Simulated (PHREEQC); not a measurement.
A solution holds 2.8e-05 mol/kgw HCl, 2.1e-06 mol/kgw Al2(SO4)3 and 0.0002 mol/kgw NiSO4, at 25 °C. Closed to the air; pH follows from the charge balance.

Computed with PHREEQC (ion-association model, wateq4f.dat).

Problem. Give the saturation index SI = log(IAP/K) of Gibbsite (Al(OH)3), Morenosite (NiSO4:7H2O), Basaluminite (Al4(OH)10SO4), before anything precipitates. Which could form?

Solution. Gibbsite -0.20; Morenosite -5.17; Basaluminite -3.92. All of them are undersaturated. (pH 4.56.)

A positive SI says that a solid can form, not how fast.
